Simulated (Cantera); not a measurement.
Input: 1 mol Cu, 13 mol NH3, 5.9 mol CO, at 1 atm.

These are equilibrium values from Cantera (NASA tables, ideal gas, pure condensed phases), not measurements of a reactor. Candidate condensed phases: C, C6H6, C7H8, C8H18, Cu, CuO, Cu(OH)2, Cu2O, H2O; 139 gas species. Kinetics and transport are ignored.

x: gas mole fraction; n: condensed amount in mol.

```json
[
 {"T (K)": "1325", "x H2": "0.609", "x N2": "0.204", "x CO": "0.184", "x Cu": "2.77e-7", "x CH4": "0.00152", "n Cu(s)": "1.000", "n Cu(l)": "0"},
 {"T (K)": "1400", "x H2": "0.610", "x N2": "0.204", "x CO": "0.184", "x Cu": "1.33e-6", "x CH4": "0.000841", "n Cu(s)": "0", "n Cu(l)": "1.000"},
 {"T (K)": "1475", "x H2": "0.610", "x N2": "0.204", "x CO": "0.184", "x Cu": "?", "x CH4": "?", "n Cu(s)": "0", "n Cu(l)": "1.000"},
 {"T (K)": "1550", "x H2": "0.611", "x N2": "0.204", "x CO": "0.185", "x Cu": "?", "x CH4": "?", "n Cu(s)": "0", "n Cu(l)": "0.999"},
 {"T (K)": "1625", "x H2": "0.611", "x N2": "0.204", "x CO": "0.185", "x Cu": "5.64e-5", "x CH4": "0.000142", "n Cu(s)": "0", "n Cu(l)": "0.998"},
 {"T (K)": "1700", "x H2": "0.611", "x N2": "0.204", "x CO": "0.185", "x Cu": "0.000157", "x CH4": "7.64e-5", "n Cu(s)": "0", "n Cu(l)": "0.995"},
 {"T (K)": "1775", "x H2": "0.611", "x N2": "0.204", "x CO": "0.185", "x Cu": "0.000399", "x CH4": "4.15e-5", "n Cu(s)": "0", "n Cu(l)": "0.987"},
 {"T (K)": "1850", "x H2": "0.610", "x N2": "0.203", "x CO": "0.184", "x Cu": "0.000937", "x CH4": "2.31e-5", "n Cu(s)": "0", "n Cu(l)": "0.970"},
 {"T (K)": "1925", "x H2": "0.609", "x N2": "0.203", "x CO": "0.184", "x Cu": "0.00206", "x CH4": "1.33e-5", "n Cu(s)": "0", "n Cu(l)": "0.934"},
 {"T (K)": "2000", "x H2": "0.607", "x N2": "0.203", "x CO": "0.184", "x Cu": "0.00425", "x CH4": "7.92e-6", "n Cu(s)": "0", "n Cu(l)": "0.863"}
]
```

Q: Some entries are withheld; supply them.

A: 
- 1475, x Cu: 5.29e-6
- 1475, x CH4: 0.000473
- 1550, x Cu: 1.83e-5
- 1550, x CH4: 0.000263
